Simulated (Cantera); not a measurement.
Cantera run, input and output.

```python
import numpy as np
import cantera as ct

gas = ct.Solution("gri30.yaml")
gas.TPX = 1200, 610000, {'C2H4': 0.02, 'O2': 0.011, 'N2': 1}
reactor = ct.IdealGasConstPressureReactor(gas, energy="off", clone=False)
net = ct.ReactorNet([reactor])
net.rtol, net.atol = 1e-08, 1e-18
show = ['C2H4', 'O2', 'C2H6', 'NO', 'O']
times = np.geomspace(3e-06, 70, 15)

steps = ct.SolutionArray(gas, extra=["t"])
rows = []
print(f"{'t/s':>10s}{'T/K':>9s}{'P/Pa':>11s}" + "".join(f"{s:>11s}" for s in show))
for t in times:
    while net.time < t:
        t_next = net.step()
        steps.append(gas.state, t=t_next)
    rows.append([np.interp(t, steps.t, y) for y in (steps.T, steps.P, *steps(*show).X.T)])
    print(f"{t:10.3e}{rows[-1][0]:9.1f}{rows[-1][1]:11.4g}" + "".join(f"{x:11.3e}" for x in rows[-1][2:]))
rate = np.gradient(steps.T, steps.t)
print("integrator steps:", len(steps.t))
if steps.T.max() > steps.T[0] + 200:
    print(f"time of steepest temperature rise: {steps.t[rate.argmax()]:.4e} s")
gas.TPX = 1200, 610000, {'C2H4': 0.02, 'O2': 0.011, 'N2': 1}
gas.equilibrate("TP")
print(f"equilibrium (TP): T = {gas.T:.1f} K  " + "  ".join(f"{s} {gas[s].X[0]:.3e}" for s in show))
```

Output:

```
       t/s      T/K       P/Pa       C2H4         O2       C2H6         NO          O
 3.000e-06   1200.0    6.1e+05  1.940e-02  1.067e-02  8.359e-22  1.116e-23  2.862e-14
 1.008e-05   1200.0    6.1e+05  1.940e-02  1.067e-02  4.421e-20  1.198e-22  5.685e-14
 3.386e-05   1200.0    6.1e+05  1.940e-02  1.067e-02  1.964e-18  1.070e-21  1.284e-13
 1.138e-04   1200.0    6.1e+05  1.940e-02  1.067e-02  1.911e-16  1.131e-20  5.186e-13
 3.822e-04   1200.0    6.1e+05  1.940e-02  1.067e-02  9.326e-13  8.797e-19  2.899e-11
 1.284e-03   1200.0    6.1e+05  1.171e-02  2.868e-03  4.138e-04  1.341e-09  1.636e-07
 4.313e-03   1200.0    6.1e+05  9.485e-03  5.554e-04  3.765e-04  5.143e-10  1.117e-08
 1.449e-02   1200.0    6.1e+05  8.670e-03  1.032e-04  2.523e-04  1.651e-10  7.717e-10
 4.868e-02   1200.0    6.1e+05  8.008e-03  1.415e-05  1.423e-04  6.861e-11  4.590e-11
 1.636e-01   1200.0    6.1e+05  7.078e-03  6.340e-07  7.295e-05  4.297e-11  1.080e-12
 5.495e-01   1200.0    6.1e+05  5.791e-03  1.537e-09  5.016e-05  4.179e-11  2.258e-15
 1.846e+00   1200.0    6.1e+05  4.632e-03  1.470e-16  4.226e-05  3.063e-11  1.010e-16
 6.202e+00   1200.0    6.1e+05  4.271e-03  1.387e-18  3.773e-05  5.606e-12  3.965e-17
 2.084e+01   1200.0    6.1e+05  3.845e-03  9.603e-19  3.100e-05  1.912e-13  2.595e-17
 7.000e+01   1200.0    6.1e+05  3.204e-03  6.398e-19  2.247e-05  1.636e-13  1.362e-17
integrator steps: 2513
equilibrium (TP): T = 1200.0 K  C2H4 3.485e-04  O2 1.353e-27  C2H6 4.767e-06  NO 1.731e-17  O 3.756e-22
```

Cantera simulation using GRI-Mech 3.0 (53 species, 325 reactions); the numbers are that mechanism's predictions, not measurements. GRI-Mech 3.0 was tuned for natural gas; its chemistry of ethylene as a main component is partial and can be far from experiment. GRI-Mech 3.0 stops at C3 and has no aromatics, soot or wall deposition, so with more carbon than oxygen in the feed, carbon stays in small species such as C2H2 where larger ones or solid carbon would form.
